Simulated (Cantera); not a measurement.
A perfectly stirred reactor is fed with C2H6 : O2 : N2 = 1 : 3.61 : 13.6 (molar parts), at 1000000 Pa; it is adiabatic with a 398 K inlet, and is followed from long to short residence time, starting on the burning branch (τ in s: 0.065, 0.025, 0.0095, 0.0036, 0.0014, 0.00052, 0.0002, 7.5e-05, 2.8e-05).

Cantera simulation using GRI-Mech 3.0 (53 species, 325 reactions); the numbers are that mechanism's predictions, not measurements.

Question: What does this change do: N2 13.6 to 20 parts?

Answer: 
| quantity | before | after |
|---|---|---|
| blow-out, bracketed by the residence times tried | burning at 28.0 µs, the shortest tried | burning at 0.200 ms, out at 75.0 µs |
| x(C2H6) at τ = 65.0 ms | 5.30e-8 | 3.69e-7 |
| x(O2) at τ = 65.0 ms | 0.00764 | 0.00486 |
| x(CO2) at τ = 65.0 ms | 0.101 | 0.0785 |
| x(CH2) at τ = 65.0 ms | 2.84e-8 | 3.89e-8 |
| x(HCO) at τ = 65.0 ms | 5.37e-9 | 3.78e-9 |
| x(C2H6) at τ = 1.40 ms | 2.25e-6 | 8.60e-6 |
| x(O2) at τ = 1.40 ms | 0.0109 | 0.00788 |
| x(CO2) at τ = 1.40 ms | 0.0962 | 0.0735 |
| x(CH2) at τ = 1.40 ms | 9.03e-7 | 9.12e-7 |
| x(HCO) at τ = 1.40 ms | 1.71e-7 | 1.71e-7 |

Question: What does this change do: pressure from 1000000 Pa to 180000 Pa?

Answer: 
```
quantity                                                                          before                               after
------------------------------------------------  --------------------------------------  ----------------------------------
blow-out, bracketed by the residence times tried  burning at 28.0 µs, the shortest tried  burning at 75.0 µs, out at 28.0 µs
x(C2H6) at τ = 65.0 ms                                                           5.30e-8                             1.80e-7
x(O2) at τ = 65.0 ms                                                             0.00764                              0.0104
x(CO2) at τ = 65.0 ms                                                              0.101                              0.0960
x(CH2) at τ = 65.0 ms                                                            2.84e-8                             1.10e-7
x(HCO) at τ = 65.0 ms                                                            5.37e-9                             2.26e-8
x(C2H6) at τ = 1.40 ms                                                           2.25e-6                             6.73e-6
x(O2) at τ = 1.40 ms                                                              0.0109                              0.0180
x(CO2) at τ = 1.40 ms                                                             0.0962                              0.0832
x(CH2) at τ = 1.40 ms                                                            9.03e-7                             1.81e-6
x(HCO) at τ = 1.40 ms                                                            1.71e-7                             9.21e-7
```
